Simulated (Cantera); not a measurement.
Standard-state values (1 bar) from the NASA 1993 polynomials, evaluated with Cantera. Values are per mole of reaction as written; species without (g) are pure solids or liquids, kept so even where they would boil at 1 bar. TiC, TiO: taken at fixed stoichiometry.

Between 1350 and 1950 K, where is each reaction favourable under standard conditions?
- 2 Ti3O5 + CO2(g) = C + 6 TiO2
- 5 CO2(g) + 2 TiC = Ti2O3 + 7 CO(g)
- TiC + O(g) = TiO(g) + C


- 2 Ti3O5 + CO2(g) = C + 6 TiO2: ΔG° is -78 kJ at 1350 K and 64 kJ at 1950 K; it changes sign between 1650 and 1750 K. ΔH° is -418 kJ and ΔS° -247 J/K at 1950 K.
- 5 CO2(g) + 2 TiC = Ti2O3 + 7 CO(g): ΔG° is -450 kJ at 1350 K and -675 kJ at 1950 K; it stays negative (K > 1). ΔH° is 52 kJ and ΔS° 373 J/K at 1950 K.
- TiC + O(g) = TiO(g) + C: ΔG° is -68 kJ at 1350 K and -86 kJ at 1950 K; it stays negative (K > 1). ΔH° is -34 kJ and ΔS° 27 J/K at 1950 K.
